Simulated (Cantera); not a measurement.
**Adiabatic ignition**

An adiabatic, constant-pressure homogeneous reactor starts with C2H4 : O2 : N2 = 1 : 1.88 : 7.05 (molar parts), equivalence ratio 1.6, at 1350 K and 2.27 atm.

Model: GRI-Mech 3.0 (53 species, 325 reactions), integrated in Cantera. GRI-Mech 3.0 was tuned for natural gas; its chemistry of ethylene as a main component is partial and can be far from experiment.

```csv
t (s),T (K),x C2H4,x O2,x CO2,x CH4,x C2H2,x H2O,x CH2O
7.00e-6,1350,0.101,0.189,<1e-12,3.87e-10,5.32e-7,4.77e-9,4.73e-9
2.83e-5,1350,0.101,0.189,2.52e-8,1.80e-6,5.03e-6,1.80e-5,1.72e-5
0.000114,2803,<1e-12,0.00128,0.0367,<1e-12,<1e-12,0.106,6.89e-9
0.000461,2834,<1e-12,0.000904,0.0368,1.35e-12,<1e-12,0.108,7.76e-9
0.00186,2830,<1e-12,0.000862,0.0365,1.40e-12,<1e-12,0.108,7.82e-9
0.00752,2830,<1e-12,0.000861,0.0365,1.40e-12,<1e-12,0.108,7.82e-9
0.0304,2830,<1e-12,0.000861,0.0365,1.40e-12,<1e-12,0.108,7.82e-9
0.123,2830,<1e-12,0.000861,0.0365,1.40e-12,<1e-12,0.108,7.82e-9
0.495,2830,<1e-12,0.000861,0.0365,1.40e-12,<1e-12,0.108,7.82e-9
2.00,2830,<1e-12,0.000861,0.0365,1.40e-12,<1e-12,0.108,7.82e-9
```
x: mole fraction; the columns are a selection and need not sum to one.

| Quantity | Value |
|---|---|
| time of steepest temperature rise | 42.5 µs |
| temperature at 2.00 s | 2830 K |
| equilibrium temperature | 2830 K |
| x(C2H4) at 2.00 s | <1e-12 (gas-phase equilibrium <1e-12) |
| x(O2) at 2.00 s | 0.000861 (gas-phase equilibrium 0.000861) |
| x(CO2) at 2.00 s | 0.0365 (gas-phase equilibrium 0.0365) |
